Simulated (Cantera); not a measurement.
Standard-state values (1 bar) from the NASA 1993 polynomials, evaluated with Cantera. Values are per mole of reaction as written; species without (g) are pure solids or liquids, kept so even where they would boil at 1 bar.

N(g) + 3 NH4Cl + 3 TiCl2 → 4 NH3(g) + 3 TiCl3, with ΔH° = -331.7 kJ and ΔS° = 489.8 J/K at 300 K.

How far is the shortcut ΔG° ≈ ΔH°(300 K) − T·ΔS°(300 K) from the full temperature-dependent value at 423, 473, 523, 573, 623, 673, 723, 773 K?


```csv
T (K),shortcut (kJ),full (kJ),difference (kJ),difference in log10 K
423,-538.9,-537.2,-1.6,0.20
473,-563.3,-559.6,-3.7,0.41
523,-587.8,-580.7,-7.1,0.71
573,-612.3,-601.6,-10.7,0.98
623,-636.8,-622.2,-14.6,1.23
673,-661.3,-642.5,-18.8,1.46
723,-685.8,-662.4,-23.4,1.69
773,-710.3,-681.9,-28.3,1.91
```
The shortcut ignores the heat-capacity change of the reaction.
